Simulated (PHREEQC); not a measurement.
PHREEQC input (ion-association model, wateq4f.dat):

```
SOLUTION 1
  temp 35
  units mmol/kgw
  pH 7 charge
  S(6) 22
  Cu(2) 22
  N(5) 22
  Cl 1.3
  Na 1.3
END
```

Output:

```
Initial solution 1.

-----------------------------Solution composition------------------------------

	Elements           Molality       Moles

	Cl                1.300e-03   1.300e-03
	Cu(2)             2.200e-02   2.200e-02
	N(5)              2.200e-02   2.200e-02
	Na                1.300e-03   1.300e-03
	S(6)              2.200e-02   2.200e-02

----------------------------Description of solution----------------------------

                                       pH  =   1.906      Charge balance
                                       pe  =   4.000
                        Activity of water  =   0.999
                 Ionic strength (mol/kgw)  =   7.448e-02
                       Mass of water (kg)  =   1.000e+00
                 Total alkalinity (eq/kg)  =  -2.200e-02
                       Temperature (°C)  =  35.00
                  Electrical balance (eq)  =   1.789e-10
 Percent error, 100*(Cat-|An|)/(Cat+|An|)  =   0.00
                               Iterations  =   8
                                  Total H  = 1.110344e+02
                                  Total O  = 5.566022e+01

----------------------------Distribution of species----------------------------

                                               Log       Log       Log    mole V
   Species          Molality    Activity  Molality  Activity     Gamma  cm³/mol

   H+              1.487e-02   1.242e-02    -1.828    -1.906    -0.078      0.00
   OH-             2.116e-12   1.651e-12   -11.674   -11.782    -0.108     (0)
   H2O             5.551e+01   9.987e-01     1.744    -0.001     0.000     18.12
Cl            1.300e-03
   Cl-             1.262e-03   9.873e-04    -2.899    -3.006    -0.107     (0)
   CuCl+           3.802e-05   2.991e-05    -4.420    -4.524    -0.104     (0)
   CuCl2           1.731e-08   1.761e-08    -7.762    -7.754     0.007     (0)
   CuCl3-          9.306e-14   7.321e-14   -13.031   -13.135    -0.104     (0)
   CuCl4-2         1.114e-18   4.532e-19   -17.953   -18.344    -0.391     (0)
Cu(2)         2.200e-02
   Cu+2            1.635e-02   7.009e-03    -1.786    -2.154    -0.368     (0)
   CuSO4           5.611e-03   5.708e-03    -2.251    -2.244     0.007     (0)
   CuCl+           3.802e-05   2.991e-05    -4.420    -4.524    -0.104     (0)
   CuCl2           1.731e-08   1.761e-08    -7.762    -7.754     0.007     (0)
   CuOH+           7.163e-09   5.636e-09    -8.145    -8.249    -0.104     (0)
   Cu2(OH)2+2      9.099e-11   3.632e-11   -10.041   -10.440    -0.399     (0)
   Cu(OH)2         9.307e-13   9.468e-13   -12.031   -12.024     0.007     (0)
   CuCl3-          9.306e-14   7.321e-14   -13.031   -13.135    -0.104     (0)
   CuCl4-2         1.114e-18   4.532e-19   -17.953   -18.344    -0.391     (0)
   Cu(OH)3-        5.771e-24   4.587e-24   -23.239   -23.338    -0.100     (0)
   Cu(OH)4-2       1.844e-34   7.359e-35   -33.734   -34.133    -0.399     (0)
H(0)          1.950e-15
   H2              9.749e-16   9.918e-16   -15.011   -15.004     0.007     (0)
N(5)          2.200e-02
   NO3-            2.200e-02   1.702e-02    -1.658    -1.769    -0.112     (0)
Na            1.300e-03
   Na+             1.275e-03   1.016e-03    -2.895    -2.993    -0.099     (0)
   NaSO4-          2.516e-05   2.020e-05    -4.599    -4.695    -0.095     (0)
O(0)          0.000e+00
   O2              0.000e+00   0.000e+00   -59.259   -59.251     0.007     (0)
S(6)          2.200e-02
   SO4-2           9.237e-03   3.731e-03    -2.034    -2.428    -0.394     (0)
   HSO4-           7.128e-03   5.651e-03    -2.147    -2.248    -0.101     (0)
   CuSO4           5.611e-03   5.708e-03    -2.251    -2.244     0.007     (0)
   NaSO4-          2.516e-05   2.020e-05    -4.599    -4.695    -0.095     (0)

------------------------------Saturation indices-------------------------------

  Phase               SI** log IAP   log K(308 K,   1 atm)

  Antlerite        -9.56     -1.27    8.29  Cu3(OH)4SO4
  Atacamite        -8.49     -1.60    6.90  Cu2(OH)3Cl
  Brochantite     -14.95      0.39   15.34  Cu4(OH)6SO4
  Chalcanthite     -1.98     -4.59   -2.61  CuSO4:5H2O
  Cu(OH)2          -6.62      1.66    8.28  Cu(OH)2
  Cu2(OH)3NO3      -9.19     -0.36    8.83  Cu2(OH)3NO3
  CuOCuSO4        -13.61     -2.93   10.68  CuO:CuSO4
  CuSO4            -7.16     -4.58    2.58  CuSO4
  H2(g)           -11.81    -15.00   -3.19  H2
  H2O(g)           -1.26     -0.00    1.26  H2O
  Halite           -7.60     -6.00    1.60  NaCl
  Langite         -15.46      0.39   15.85  Cu4(OH)6SO4:H2O
  Melanothallite  -11.60     -8.17    3.44  CuCl2
  Mirabilite       -7.76     -8.42   -0.66  Na2SO4:10H2O
  O2(g)           -56.29    -59.25   -2.96  O2
  Tenorite         -5.60      1.66    7.26  CuO
  Thenardite       -8.22     -8.41   -0.19  Na2SO4

**For a gas, SI = log10(fugacity). Fugacity = pressure * phi / 1 atm.
  For ideal gases, phi = 1.
```

This is a speciation only: nothing precipitates in the calculation. Rows of some solids may be left out of the saturation table. The pe isn't typed and stays at its default of 4, so the indices of metals, sulfur and redox gases mean little. Solids whose constants lack an enthalpy keep their 25 °C log K in the table.
